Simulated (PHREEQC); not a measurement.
Part of a PHREEQC output (ion-association model, wateq4f.dat) (species under 1e-09 mol/kgw left out):

```
Initial solution 1.

-----------------------------Solution composition------------------------------

	Elements           Molality       Moles

	As(3)             1.400e-03   1.400e-03
	Cl                3.900e-04   3.900e-04
	Na                1.790e-03   1.790e-03
	S(6)              5.600e-03   5.600e-03

----------------------------Description of solution----------------------------

                                       pH  =   2.138      Charge balance
                                       pe  =   4.000
                        Activity of water  =   1.000
                 Ionic strength (mol/kgw)  =   1.368e-02
                       Mass of water (kg)  =   1.000e+00
                 Total alkalinity (eq/kg)  =  -9.800e-03
                       Temperature (°C)  =  20.00
                  Electrical balance (eq)  =   6.297e-16
 Percent error, 100*(Cat-|An|)/(Cat+|An|)  =   0.00
                               Iterations  =  10
                                  Total H  = 1.110264e+02
                                  Total O  = 5.553282e+01

----------------------------Distribution of species----------------------------

                                               Log       Log       Log    mole V
   Species          Molality    Activity  Molality  Activity     Gamma  cm³/mol

   H+              8.058e-03   7.282e-03    -2.094    -2.138    -0.044      0.00
   H2O             5.551e+01   9.997e-01     1.744    -0.000     0.000     18.05
As(3)         1.400e-03
   H3AsO3          1.394e-03   1.399e-03    -2.856    -2.854     0.001     (0)
   H4AsO3+         5.674e-06   5.046e-06    -5.246    -5.297    -0.051     (0)
Cl            3.900e-04
   Cl-             3.900e-04   3.460e-04    -3.409    -3.461    -0.052     (0)
Na            1.790e-03
   Na+             1.769e-03   1.576e-03    -2.752    -2.802    -0.050     (0)
   NaSO4-          2.080e-05   1.858e-05    -4.682    -4.731    -0.049     (0)
S(6)          5.600e-03
   SO4-2           3.843e-03   2.430e-03    -2.415    -2.614    -0.199     (0)
   HSO4-           1.736e-03   1.546e-03    -2.760    -2.811    -0.050     (0)
   NaSO4-          2.080e-05   1.858e-05    -4.682    -4.731    -0.049     (0)

------------------------------Saturation indices-------------------------------

  Phase               SI** log IAP   log K(293 K,   1 atm)

  Arsenolite       -4.24     -5.71   -1.47  As2O3
  As_native        -8.39    -21.27  -12.88  As
  Claudetite       -4.28     -5.71   -1.42  As2O3
  H2(g)           -12.28    -15.40   -3.13  H2
  H2O(g)           -1.64     -0.00    1.64  H2O
  Halite           -7.83     -6.26    1.57  NaCl
  Mirabilite       -6.87     -8.22   -1.35  Na2SO4:10H2O
  O2(g)           -60.36    -63.21   -2.85  O2
  Thenardite       -8.05     -8.22   -0.17  Na2SO4

**For a gas, SI = log10(fugacity). Fugacity = pressure * phi / 1 atm.
  For ideal gases, phi = 1.
```

Question: What share of the S does its main species hold, and what mean charge does dissolved S carry?

Answer: SO4-2 holds 69 % of the S; over all its species the charge per S is -1.69.

This is a speciation only: nothing precipitates in the calculation. Rows of some solids may be left out of the saturation table. The pe isn't typed and stays at its default of 4, so the indices of metals, sulfur and redox gases mean little.
